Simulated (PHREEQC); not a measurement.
PHREEQC input (ion-association model, wateq4f.dat):

```
SOLUTION 1
  temp 23
  units mol/kgw
  pH 7 charge
  F 0.17
  Na 0.0015
END
```

Output:

```
Initial solution 1.

-----------------------------Solution composition------------------------------

	Elements           Molality       Moles

	F                 1.700e-01   1.700e-01
	Na                1.500e-03   1.500e-03

----------------------------Description of solution----------------------------

                                       pH  =   2.037      Charge balance
                                       pe  =   4.000
                        Activity of water  =   0.997
                 Ionic strength (mol/kgw)  =   1.159e-02
                       Mass of water (kg)  =   1.000e+00
                 Total alkalinity (eq/kg)  =  -1.685e-01
                       Temperature (°C)  =  23.00
                  Electrical balance (eq)  =  -8.988e-13
 Percent error, 100*(Cat-|An|)/(Cat+|An|)  =  -0.00
                               Iterations  =   9
                                  Total H  = 1.111809e+02
                                  Total O  = 5.550622e+01

----------------------------Distribution of species----------------------------

                                               Log       Log       Log    mole V
   Species          Molality    Activity  Molality  Activity     Gamma  cm³/mol

   H+              1.009e-02   9.173e-03    -1.996    -2.037    -0.042      0.00
   OH-             1.045e-12   9.342e-13   -11.981   -12.030    -0.049     (0)
   H2O             5.551e+01   9.974e-01     1.744    -0.001     0.000     18.06
F             1.700e-01
   HF              9.957e-02   9.984e-02    -1.002    -1.001     0.001     (0)
   H2F2            2.783e-02   2.791e-02    -1.555    -1.554     0.001     (0)
   F-              8.415e-03   7.522e-03    -2.075    -2.124    -0.049     (0)
   HF2-            3.172e-03   2.836e-03    -2.499    -2.547    -0.049     (0)
   NaF             5.788e-06   5.804e-06    -5.237    -5.236     0.001     (0)
H(0)          1.212e-15
   H2              6.061e-16   6.077e-16   -15.217   -15.216     0.001     (0)
Na            1.500e-03
   Na+             1.494e-03   1.341e-03    -2.826    -2.873    -0.047     (0)
   NaF             5.788e-06   5.804e-06    -5.237    -5.236     0.001     (0)
O(0)          0.000e+00
   O2              0.000e+00   0.000e+00   -62.601   -62.599     0.001     (0)

------------------------------Saturation indices-------------------------------

  Phase               SI** log IAP   log K(296 K,   1 atm)

  H2(g)           -12.07    -15.22   -3.14  H2
  H2O(g)           -1.56     -0.00    1.56  H2O
  O2(g)           -59.72    -62.60   -2.88  O2

**For a gas, SI = log10(fugacity). Fugacity = pressure * phi / 1 atm.
  For ideal gases, phi = 1.
```

This is a speciation only: nothing precipitates in the calculation. wateq4f.dat counts part of the HF as a dimer, H2F2, which phreeqc.dat doesn't know; its constant is uncertain. Rows of some solids may be left out of the saturation table. The pe isn't typed and stays at its default of 4, so the indices of metals, sulfur and redox gases mean little.
